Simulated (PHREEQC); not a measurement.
PHREEQC input (ion-association model, phreeqc.dat):

```
SOLUTION 1
  temp 41
  units mmol/kgw
  pH 7 charge
  F 4.4
  Cl 1.1
  Na 1.1
  C(4) 1 CO2(g) 0
END
```

Output (species under 1e-10 mol/kgw left out):

```
Initial solution 1.

-----------------------------Solution composition------------------------------

	Elements           Molality       Moles

	C(4)              2.313e-02   2.313e-02  Equilibrium with CO2(g)
	Cl                1.100e-03   1.100e-03
	F                 4.400e-03   4.400e-03
	Na                1.100e-03   1.100e-03

----------------------------Description of solution----------------------------

                                       pH  =   2.903      Charge balance
                                       pe  =   4.000
    Specific Conductance (µS/cm,  41°C)  = 896
                        Density (g/cm³)  =   0.99213
                               Volume (L)  =   1.00912
                        Activity of water  =   0.999
                 Ionic strength (mol/kgw)  =   2.416e-03
                       Mass of water (kg)  =   1.000e+00
                 Total alkalinity (eq/kg)  =  -4.400e-03
                       Total CO2 (mol/kg)  =   2.313e-02
                       Temperature (°C)  =  41.00
                  Electrical balance (eq)  =   6.296e-16
 Percent error, 100*(Cat-|An|)/(Cat+|An|)  =   0.00
                               Iterations  =   9
                                  Total H  = 1.110169e+02
                                  Total O  = 5.555249e+01

----------------------------Distribution of species----------------------------

                                               Log       Log       Log    mole V
   Species          Molality    Activity  Molality  Activity     Gamma  cm³/mol

   H+              1.317e-03   1.251e-03    -2.880    -2.903    -0.023      0.00
   H2O             5.551e+01   9.995e-01     1.744    -0.000     0.000     18.16
C(4)          2.313e-02
   CO2             2.309e-02   2.310e-02    -1.637    -1.636     0.000     35.21
   (CO2)2          1.586e-05   1.587e-05    -4.800    -4.800     0.000     70.42
   HCO3-           9.878e-06   9.353e-06    -5.005    -5.029    -0.024     25.51
   NaHCO3          5.017e-09   5.020e-09    -8.300    -8.299     0.000      1.80
Cl            1.100e-03
   Cl-             1.100e-03   1.040e-03    -2.959    -2.983    -0.024     18.31
F             4.400e-03
   HF              3.076e-03   3.078e-03    -2.512    -2.512     0.000     13.09
   F-              1.290e-03   1.219e-03    -2.889    -2.914    -0.024     -1.33
   HF2-            1.672e-05   1.582e-05    -4.777    -4.801    -0.024     22.55
   NaF             7.294e-07   7.298e-07    -6.137    -6.137     0.000      7.75
Na            1.100e-03
   Na+             1.099e-03   1.040e-03    -2.959    -2.983    -0.024     -0.77
   NaF             7.294e-07   7.298e-07    -6.137    -6.137     0.000      7.75
   NaHCO3          5.017e-09   5.020e-09    -8.300    -8.299     0.000      1.80

------------------------------Saturation indices-------------------------------

  Phase               SI** log IAP   log K(314 K,   1 atm)

  CO2(g)           -0.00     -1.64   -1.63  CO2	 Pressure   1.0 atm, phi 0.995
  H2(g)           -13.89    -17.02   -3.13  H2
  H2O(g)           -1.12     -0.00    1.12  H2O
  Halite           -7.55     -5.97    1.58  NaCl
  O2(g)           -50.45    -53.44   -2.99  O2

**For a gas, SI = log10(fugacity). Fugacity = pressure * phi / 1 atm.
  For ideal gases, phi = 1.
```

Precipitation was switched off in this run. At this temperature some constants are extrapolated from 25 °C, and those without enthalpy data are left unchanged. Rows of some solids may be left out of the saturation table. The pe isn't typed and stays at its default of 4, so the indices of metals, sulfur and redox gases mean little. Solids whose constants lack an enthalpy keep their 25 °C log K in the table.
